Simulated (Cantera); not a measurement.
## SiH4 + CH4 + H2 (silicon carbide growth)

A closed system holds: 1 mol SiH4, 0.018 mol CH4, 840 mol H2.

Cantera equilibrium calculation (NASA polynomials, part measured and part estimated; ideal gas, pure solids and liquids). Candidate condensed phases: C, C6H6, C7H8, C8H18, Si, SiC; 87 gas species. Mutual solubility and eutectic melting of coexisting phases are not modelled. Rates play no part.

Map the stable condensed phases over T = 998, 1073, 1148, 1223, 1298, 1373, 1448, 1523, 1598, 1673, 1748, 1823, 1898, 1973 K and P in Pa = 100, 270, 720, 1900, 5200, 14000, 37000, 100000.


```
T in K \ P in Pa
            100    270    720   1900   5200  14000  37000 100000
   1973       A      A      A      A      B      B      B      C
   1898       A      A      D      B      B      B      B      C
   1823       D      D      B      B      B      B      B      B
   1748       D      B      B      B      B      B      B      B
   1673       B      B      B      B      B      B      B      B
   1598       B      B      B      B      B      B      B      B
   1523       B      B      B      B      B      B      B      B
   1448       B      B      B      B      B      B      B      B
   1373       B      B      B      B      B      B      B      B
   1298       B      B      B      B      B      B      B      C
   1223       B      B      B      B      B      B      B      C
   1148       B      B      B      B      B      B      B      C
   1073       B      B      B      B      B      B      B      C
    998       B      B      B      B      B      B      B      C
```
A: gas only; B: Si + SiC; C: Si; D: SiC.
